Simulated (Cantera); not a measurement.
Input (Python, Cantera) and output of one run.

```python
import numpy as np
import cantera as ct

gas_names = [...]  # 135 gases of nasa_gas.yaml made of C, Cl, F, H
cond_names = """
    C(gr) C6H6(L) C7H8(L) C8H18(L),n-octa
""".split()


# ... load() reads the species with a 1 bar reference pressure and builds the phases ...
atoms = {
    'CCl4': {'C': 1, 'CL': 4},
    'HCl': {'H': 1, 'CL': 1},
    'H2': {'H': 2},
    'F2': {'F': 2},
}
top_T = {'C(gr)': 4500}  # K; cautious upper limits of use, not melting points


# ... equilibrate(T, P, feed) seeds the gas with the atoms and calls Mixture.equilibrate('TP', solver="vcs", rtol=1e-11, max_steps=5000) ...
results = []
feed = {'CCl4': 1, 'HCl': 0.26, 'H2': 1.8, 'F2': 0.089}  # mol
P = 95000  # Pa
for T in [3000, 3500, 4000, 4500, 5000]:
    mix = equilibrate(T, P, feed)
    results.append((T, P, feed, dict(zip(mix.species_names, mix.species_moles))))
    x = sorted(zip(gas.X, gas.species_names), reverse=True)
    print(f"T = {T:g} K  P = {P:g} Pa  gas = {mix.phase_moles(0):.4g} mol")
    print("   x: " + "  ".join(f"{s} {v:.3e}" for v, s in x if v > 1e-05))
    print("   condensed (mol): " + ("  ".join(f"{mix.phase(i).name} {mix.phase_moles(i):.4g}"
          for i in range(1, mix.n_phases) if mix.phase_moles(i) > 1e-12) or "none"))
```

Result:

```
T = 3000 K  P = 95000 Pa  gas = 4.922 mol
   x: HCL 5.890e-01  CL 2.741e-01  H2 5.622e-02  H 3.841e-02  HF 3.600e-02  C2H2,acetylene 3.497e-03  C2HCL 8.230e-04  CL2 7.794e-04  C2H 4.107e-04  C3 3.284e-04  F 1.522e-04  C4H2 9.077e-05  C 5.335e-05  C2CL2 3.426e-05  C2 3.336e-05  CCL 1.908e-05  CF 1.761e-05  C2H2,vinylidene 1.103e-05
   condensed (mol): C(gr) 0.9452
T = 3500 K  P = 95000 Pa  gas = 6.187 mol
   x: CL 4.182e-01  HCL 2.672e-01  H 1.556e-01  H2 6.592e-02  C3 2.833e-02  HF 2.764e-02  C2H2,acetylene 1.339e-02  C2H 9.951e-03  C2 3.262e-03  C 3.042e-03  C2HCL 1.961e-03  C5 1.794e-03  C4H2 1.133e-03  F 8.790e-04  CL2 4.166e-04  C4 3.205e-04  CF 2.379e-04  CCL 2.215e-04  CH 1.690e-04  C2H2,vinylidene 1.123e-04  C6H2 1.032e-04  C2CL2 5.582e-05  CH2 3.870e-05  CHCL 2.706e-05  CCL2 1.219e-05  C2HF 1.054e-05
   condensed (mol): none
T = 4000 K  P = 95000 Pa  gas = 7.601 mol
   x: CL 4.735e-01  H 3.163e-01  HCL 8.598e-02  H2 3.740e-02  C3 2.328e-02  C 1.947e-02  HF 1.893e-02  C2 9.618e-03  C2H 7.350e-03  F 3.876e-03  C2H2,acetylene 1.778e-03  CF 6.062e-04  CH 4.819e-04  C5 3.608e-04  CCL 3.512e-04  C2HCL 2.101e-04  C4 2.060e-04  CL2 1.773e-04  C4H2 3.487e-05  CH2 3.262e-05  C2H2,vinylidene 3.056e-05  CHCL 1.447e-05
   condensed (mol): none
T = 4500 K  P = 95000 Pa  gas = 8.621 mol
   x: CL 4.710e-01  H 3.892e-01  C 6.093e-02  HCL 2.264e-02  C2 1.214e-02  H2 1.203e-02  F 1.097e-02  HF 8.851e-03  C3 8.017e-03  C2H 2.237e-03  CF 8.211e-04  CH 5.691e-04  CCL 3.331e-04  C2H2,acetylene 1.018e-04  CL2 7.466e-05  C4 4.383e-05  C5 2.277e-05  C2HCL 1.290e-05  CH2 1.048e-05
   condensed (mol): none
T = 5000 K  P = 95000 Pa  gas = 9.096 mol
   x: CL 4.613e-01  H 4.066e-01  C 9.454e-02  F 1.638e-02  HCL 6.748e-03  C2 5.660e-03  H2 3.797e-03  HF 2.758e-03  C3 8.260e-04  CF 4.212e-04  CH 3.581e-04  C2H 2.956e-04  CCL 1.946e-04  CL2 3.627e-05  Electron 1.930e-05  C+ 1.745e-05
   condensed (mol): none
```

Equilibrium computed with Cantera from the NASA thermochemical tables; the gas is ideal and each condensed phase is pure. The tables' values for CCl are old estimates; treat these amounts as uncertain.
